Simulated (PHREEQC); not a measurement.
Make-up at 40 °C and 10 atm: 1 mol/kgw HCl, 0.2 mol/kgw MgSO4 and 8.3e-05 mol/kgw H4SiO4. Closed to the air; pH follows from the charge balance.

Model: Pitzer model, pitzer.dat, run in PHREEQC.

Task: Give the saturation index SI = log(IAP/K) of Epsomite (MgSO4:7H2O), Hexahydrite (MgSO4:6H2O), SiO2(a) (SiO2), Kieserite (MgSO4:H2O), before anything precipitates. Which could form?

Result: Epsomite -2.54; Hexahydrite -2.67; SiO2(a) -1.47; Kieserite -3.63. All of them are undersaturated. (pH 0.04.)

In brines, pH and single-ion activities rest on the MacInnes convention. Constants without temperature data keep their 25 °C values here.

A positive SI says that a solid can form, not how fast.
